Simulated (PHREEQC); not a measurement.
Synthetic water in mg/L, 25 °C, pH 2.02, pe 12.2:

| constituent | mg/L |
|---|---|
| Na | 21.5 |
| K | 4.17 |
| Ca | 107 |
| Mg | 2.68 |
| Cl | 88.3 |
| S(6) as SO4 | 1130 |
| Ba | 0.264 |
| Cu(2) | 2.95 |
| Li | 0.811 |
| Zn | 0.0833 |

Na is adjusted to close the charge balance.
Valence states are taken as typed.

All values are PHREEQC results (ion-association model, phreeqc.dat), not measurements.

```yaml
ionic_strength: 0.0293 mol/kgw
specific_conductance: 5080 µS/cm
total_alkalinity: -15.0 meq/kg
```

```json
[
 {"species": "H+", "molality": "0.0109", "activity": "0.00955", "log γ": "-0.058"},
 {"species": "SO4-2", "molality": "0.00690", "activity": "0.00367", "log γ": "-0.274"},
 {"species": "Na+", "molality": "0.00510", "activity": "0.00435", "log γ": "-0.069"},
 {"species": "HSO4-", "molality": "0.00400", "activity": "0.00341", "log γ": "-0.070"},
 {"species": "Cl-", "molality": "0.00249", "activity": "0.00211", "log γ": "-0.072"},
 {"species": "Ca+2", "molality": "0.00194", "activity": "0.00105", "log γ": "-0.268"}
]
```

No solid was allowed to form. Saturation is exceeded, for instance for Barite; the values hold only as long as no solid forms.
